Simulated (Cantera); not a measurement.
Cantera with NASA thermochemical tables; ideal gases at 1 bar, condensed phases pure. Values are per mole of reaction as written; species without (g) are pure solids or liquids, kept so even where they would boil at 1 bar.

3 H₂O(g) + O₃(g) + 6 K ⇌ 6 KOH

```tsv
T (K)	ΔH° (kJ)	ΔS° (J/K)	ΔG° (kJ)	log10 K	condensed phases
423	___	___	___	___	K(l), KOH(s)
573	___	___	___	___	K(l), KOH(s)
723	-1838.3	-511.8	-1468.2	106.08	K(l), KOH(l)
873	___	___	___	___	K(l), KOH(l)
1023	-1795.0	-461.5	-1322.9	67.54	K(l), KOH(l)
1173	___	___	___	___	K(l), KOH(l)
1323	-1760.1	-431.4	-1189.3	46.96	K(l), KOH(l)
```

Task: Some entries are withheld; supply them.

Result: 
- 423, ΔH° (kJ): -1968.5
- 423, ΔS° (J/K): -733.4
- 423, ΔG° (kJ): -1658.2
- 423, log10 K: 204.77
- 573, ΔH° (kJ): -1910.5
- 573, ΔS° (J/K): -619.7
- 573, ΔG° (kJ): -1555.5
- 573, log10 K: 141.79
- 873, ΔH° (kJ): -1815.9
- 873, ΔS° (J/K): -483.6
- 873, ΔG° (kJ): -1393.7
- 873, log10 K: 83.39
- 1173, ΔH° (kJ): -1776.2
- 1173, ΔS° (J/K): -444.4
- 1173, ΔG° (kJ): -1255.0
- 1173, log10 K: 55.88
